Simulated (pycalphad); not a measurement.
An equivalent pycalphad script:

```python
from pycalphad import Database, equilibrium, calculate, variables as v
import numpy as np
db = Database('COST507.tdb')
comps = ['TI', 'SI', 'VA']
phases = ['BCC_A2', 'DIAMOND_A4', 'HCP_A3', 'LIQUID', 'SI2TI', 'SI3TI5', 'SI4TI5', 'SITI', 'SITI3']
eq = equilibrium(db, comps, phases, {v.X('SI'): 0.1479, v.T: np.arange(2600, 499, -50), v.P: 101325, v.N: 1}, output=['HM', 'SM'])
```

CALPHAD calculation (pycalphad, COST 507 light-alloy database (1999)), 1 atm. These are 1990s assessments: newer ones move some temperatures and phases. Phase fractions are per mole of atoms. Diffusion is slow at the low end, where real alloys seldom reach equilibrium.

Results at three of the temperatures:

```
T = 1850.00 K, P = 101325 Pa, N = 1 mol of atoms
G = -138316 J/mol, H = 40228 J/mol, S = 96.51 J/(mol K)  (SER reference)
chemical potentials (J/mol): Ti -115228, Si -271331
phase             fraction      x(Ti)      x(Si)
LIQUID              1.0000     0.8521     0.1479
```

```
T = 1700.00 K, P = 101325 Pa, N = 1 mol of atoms
G = -124106 J/mol, H = 33867 J/mol, S = 92.93 J/(mol K)  (SER reference)
chemical potentials (J/mol): Ti -100967, Si -257420
phase             fraction      x(Ti)      x(Si)
LIQUID              1.0000     0.8521     0.1479
```

```
T = 1350.00 K, P = 101325 Pa, N = 1 mol of atoms
G = -95734 J/mol, H = 3982 J/mol, S = 73.86 J/(mol K)  (SER reference)
chemical potentials (J/mol): Ti -70445, Si -241437
phase             fraction      x(Ti)      x(Si)
SITI3               0.5410     0.7500     0.2500
BCC_A2              0.4590     0.9725     0.0275
```

Changes of the phase set, refined by bisection:

| T (°C) | phases above | phases below |
|---|---|---|
| 1419.0 | liquid | liquid + SI3TI5 |
| 1340 ± 1 | liquid + SI3TI5 | bcc + SI3TI5 |
| 1170.1 | bcc + SI3TI5 | bcc + SITI3 |
| 866.3 | bcc + SITI3 | hcp + SITI3 |

Database names, with the compositions (at.%) that they take in these runs: SI3TI5: Ti 64 Si 36; SITI3: Ti 75 Si 25. BCC_A2 is bcc.
